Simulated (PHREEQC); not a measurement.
PHREEQC input (Pitzer model, pitzer.dat):

```
SOLUTION 1
  temp 25
  units mol/kgw
  pH 7 charge
  Br 2.7
  Li 3.14
  Cl 1.01
  K 0.57
END
```

Output (species under 1e-12 mol/kgw left out):

```
Initial solution 1.

-----------------------------Solution composition------------------------------

	Elements           Molality       Moles

	Br                2.700e+00   2.700e+00
	Cl                1.010e+00   1.010e+00
	K                 5.700e-01   5.700e-01
	Li                3.140e+00   3.140e+00

----------------------------Description of solution----------------------------

                                       pH  =   6.301      Charge balance
                                       pe  =   4.000
    Specific Conductance (µS/cm,  25°C)  = 186852
                        Density (g/cm³)  =   1.17857
                               Volume (L)  =   1.09932
                        Activity of water  =   0.829
                 Ionic strength (mol/kgw)  =   3.710e+00
                       Mass of water (kg)  =   1.000e+00
                 Total alkalinity (eq/kg)  =   1.397e-15
                       Temperature (°C)  =  25.00
                  Electrical balance (eq)  =   2.749e-13
 Percent error, 100*(Cat-|An|)/(Cat+|An|)  =   0.00
                               Iterations  =   6
                         Gamma iterations  =   4
                      Osmotic coefficient  =   1.40422
                         Density of water  =   0.99704
                                  Total H  = 1.110124e+02
                                  Total O  = 5.550622e+01

----------------------------Distribution of species----------------------------

                                                    MacInnes  MacInnes
                                MacInnes       Log       Log       Log    mole V
   Species          Molality    Activity  Molality  Activity     Gamma  cm³/mol

   OH-             1.152e-07   1.679e-08    -6.938    -7.775    -0.837      1.72
   H+              1.152e-07   4.997e-07    -6.938    -6.301     0.637      0.00
   H2O             5.551e+01   8.289e-01     1.744    -0.082     0.000     18.07
Br            2.700e+00
   Br-             2.700e+00   1.799e+00     0.431     0.255    -0.176     25.97
Cl            1.010e+00
   Cl-             1.010e+00   5.803e-01     0.004    -0.236    -0.241     19.70
K             5.700e-01
   K+              5.700e-01   7.491e-01    -0.244    -0.125     0.119     11.12
Li            3.140e+00
   Li+             3.140e+00   1.092e+01     0.497     1.038     0.541     -0.00

------------------------------Saturation indices-------------------------------

  Phase               SI** log IAP   log K(298 K,   1 atm)

  H2O(g)           -1.58     -0.08    1.50  H2O
  Sylvite          -1.26     -0.36    0.90  KCl

**For a gas, SI = log10(fugacity). Fugacity = pressure * phi / 1 atm.
  For ideal gases, phi = 1.
```

No solid was allowed to form. Species that the database lacks are ignored. Rows of some solids may be left out of the saturation table. The pe isn't typed and stays at its default of 4, so the indices of metals, sulfur and redox gases mean little.
